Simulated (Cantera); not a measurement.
A closed system holds: 1 mol SiH₄, 0.05 mol C₂H₄, 160 mol H₂, 0.12 mol CH₄.

Method: chemical equilibrium by Gibbs-energy minimisation in Cantera with the NASA 1993 tables (ideal gas, pure condensed phases). Candidate condensed phases: C, C₆H₆, C₇H₈, C₈H₁₈, Si, SiC; 87 gas species. Mutual solubility and eutectic melting of coexisting phases are not modelled. The numbers say what is thermodynamically allowed, not how fast it happens.

**Question.** What condenses at these points (T in K, P in Pa): (1923, 1900); (1923, 100); (1998, 720); (2073, 100); (1773, 5200); (1848, 100)?

**Answer.** 
```tsv
T (K)	P in Pa	condensed phases	Si condensed (%)
1923	1900	Si + SiC	81.8
1923	100	SiC	20.1
1998	720	SiC	19.9
2073	100	gas only	0.0
1773	5200	Si + SiC	98.7
1848	100	SiC	21.0
```
